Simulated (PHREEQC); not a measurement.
Solution A (0.19 mol NaCl, 0.0011 mol K2CO3 and 0.00035 mol CsI per kg of water) is mixed with solution B (0.0049 mol/kgw NiCl2, 0.0071 mol/kgw NaCl and 0.00025 mol/kgw H2SO4) at 20 °C; shares are by mass of water, 1 kg in all. Oxygen is held at 0.21 atm. The system is closed to CO2. Solids allowed: Ni(OH)2, NiCO3, Ni4(OH)6SO4, Halite, Mirabilite, Morenosite, Nahcolite, Natron. Others were left out.

The series has 21 steps of share of solution B, from 0 to 1.

Model: ion-association model, wateq4f.dat, run in PHREEQC.

Question: Which solids form, in which order, and at which step of the series does each first stand?

Answer: Ni(OH)2 from share of solution B = 0.05 (pH 9.70), last present at share of solution B = 0.6.

Question: Between which two steps does the pH jump most, and from what to what?

Answer: Between share of solution B = 0.05 and 0.1: from 9.70 to 8.13.

Species that the database lacks are ignored. The database's nickel carbonate constants are estimates that later reviews lower a good deal. The database's Ni(OH)2 is the aged solid; a fresh precipitate is more soluble.
